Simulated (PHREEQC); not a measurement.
PHREEQC input (ion-association model, wateq4f.dat):

```
SOLUTION 1
  temp 25
  units mol/kgw
  pH 7 charge
  F 0.1862
  N(-3) 0.0604
  Si 0.0022
END
```

Output (species under 1e-10 mol/kgw left out):

```
Initial solution 1.

-----------------------------Solution composition------------------------------

	Elements           Molality       Moles

	F                 1.862e-01   1.862e-01
	N(-3)             6.040e-02   6.040e-02
	Si                2.200e-03   2.200e-03

----------------------------Description of solution----------------------------

                                       pH  =   2.853      Charge balance
                                       pe  =   4.000
                        Activity of water  =   0.996
                 Ionic strength (mol/kgw)  =   6.426e-02
                       Mass of water (kg)  =   1.000e+00
                 Total alkalinity (eq/kg)  =  -1.258e-01
                       Temperature (°C)  =  25.00
                  Electrical balance (eq)  =  -4.738e-14
 Percent error, 100*(Cat-|An|)/(Cat+|An|)  =  -0.00
                               Iterations  =  14
                                  Total H  = 1.113710e+02
                                  Total O  = 5.550622e+01

----------------------------Distribution of species----------------------------

                                               Log       Log       Log    mole V
   Species          Molality    Activity  Molality  Activity     Gamma  cm³/mol

   H+              1.662e-03   1.402e-03    -2.779    -2.853    -0.074      0.00
   H2O             5.551e+01   9.964e-01     1.744    -0.002     0.000     18.07
F             1.862e-01
   HF              7.372e-02   7.482e-02    -1.132    -1.126     0.006     (0)
   F-              4.480e-02   3.558e-02    -1.349    -1.449    -0.100     (0)
   H2F2            1.438e-02   1.459e-02    -1.842    -1.836     0.006     (0)
   HF2-            1.286e-02   1.021e-02    -1.891    -1.991    -0.100     (0)
   SiF6-2          2.200e-03   9.490e-04    -2.658    -3.023    -0.365     (0)
N(-3)         6.040e-02
   NH4+            6.040e-02   4.872e-02    -1.219    -1.312    -0.093     (0)
   NH3             1.980e-08   1.980e-08    -7.703    -7.703     0.000     (0)
Si            2.200e-03
   SiF6-2          2.200e-03   9.490e-04    -2.658    -3.023    -0.365     (0)

------------------------------Saturation indices-------------------------------

  Phase               SI** log IAP   log K(298 K,   1 atm)

  Chalcedony       -9.55    -13.10   -3.55  SiO2
  Cristobalite     -9.51    -13.10   -3.59  SiO2
  H2(g)           -13.71    -16.86   -3.15  H2
  H2O(g)           -1.51     -0.00    1.51  H2O
  NH3(g)           -9.47     -7.70    1.77  NH3
  O2(g)           -55.78    -58.67   -2.89  O2
  Quartz           -9.12    -13.10   -3.98  SiO2
  Silicagel       -10.08    -13.10   -3.02  SiO2
  SiO2(a)         -10.39    -13.10   -2.71  SiO2

**For a gas, SI = log10(fugacity). Fugacity = pressure * phi / 1 atm.
  For ideal gases, phi = 1.
```

No solid was allowed to form. wateq4f.dat counts part of the HF as a dimer, H2F2, which phreeqc.dat doesn't know; its constant is uncertain. SiF6-2 is the database's only silicon fluoride. Rows of some solids may be left out of the saturation table. The pe isn't typed and stays at its default of 4, so the indices of metals, sulfur and redox gases mean little.
